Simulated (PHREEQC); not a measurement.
Part of a PHREEQC output (ion-association model, wateq4f.dat) (species under 1e-09 mol/kgw left out):

```
Initial solution 1.

-----------------------------Solution composition------------------------------

	Elements           Molality       Moles

	Cl                1.200e-02   1.200e-02
	K                 2.100e-03   2.100e-03
	Na                4.400e-02   4.400e-02
	P                 1.810e-02   1.810e-02

----------------------------Description of solution----------------------------

                                       pH  =   7.816      Charge balance
                                       pe  =   4.000
                        Activity of water  =   0.999
                 Ionic strength (mol/kgw)  =   6.090e-02
                       Mass of water (kg)  =   1.000e+00
                 Total alkalinity (eq/kg)  =   1.600e-02
                       Temperature (°C)  =  20.00
                  Electrical balance (eq)  =  -2.077e-13
 Percent error, 100*(Cat-|An|)/(Cat+|An|)  =  -0.00
                               Iterations  =   7
                                  Total H  = 1.110326e+02
                                  Total O  = 5.557862e+01

----------------------------Distribution of species----------------------------

                                               Log       Log       Log    mole V
   Species          Molality    Activity  Molality  Activity     Gamma  cm³/mol

   OH-             5.549e-07   4.435e-07    -6.256    -6.353    -0.097     (0)
   H+              1.805e-08   1.529e-08    -7.743    -7.816    -0.072      0.00
   H2O             5.551e+01   9.987e-01     1.744    -0.001     0.000     18.05
Cl            1.200e-02
   Cl-             1.200e-02   9.612e-03    -1.921    -2.017    -0.096     (0)
K             2.100e-03
   K+              2.073e-03   1.661e-03    -2.683    -2.780    -0.096     (0)
   KHPO4-          2.686e-05   2.199e-05    -4.571    -4.658    -0.087     (0)
Na            4.400e-02
   Na+             4.343e-02   3.532e-02    -1.362    -1.452    -0.090     (0)
   NaHPO4-         5.713e-04   4.678e-04    -3.243    -3.330    -0.087     (0)
P             1.810e-02
   HPO4-2          1.540e-02   6.792e-03    -1.813    -2.168    -0.356     (0)
   H2PO4-          2.102e-03   1.721e-03    -2.677    -2.764    -0.087     (0)
   NaHPO4-         5.713e-04   4.678e-04    -3.243    -3.330    -0.087     (0)
   KHPO4-          2.686e-05   2.199e-05    -4.571    -4.658    -0.087     (0)
   PO4-3           1.141e-06   1.809e-07    -5.943    -6.742    -0.800     (0)
   H3PO4           3.594e-09   3.645e-09    -8.444    -8.438     0.006     (0)

------------------------------Saturation indices-------------------------------

  Phase               SI** log IAP   log K(293 K,   1 atm)

  H2(g)           -23.63    -26.76   -3.13  H2
  H2O(g)           -1.64     -0.00    1.64  H2O
  Halite           -5.04     -3.47    1.57  NaCl
  O2(g)           -37.65    -40.50   -2.85  O2

**For a gas, SI = log10(fugacity). Fugacity = pressure * phi / 1 atm.
  For ideal gases, phi = 1.
```

Problem. What share of the Na does its main species hold, and what mean charge does dissolved Na carry?

Solution. Na+ holds 99 % of the Na; over all its species the charge per Na is 0.97.

No solid was allowed to form. H3PO4, which wateq4f.dat lacks, is added to it with the constant of phreeqc.dat. Rows of some solids may be left out of the saturation table. The pe isn't typed and stays at its default of 4, so the indices of metals, sulfur and redox gases mean little.
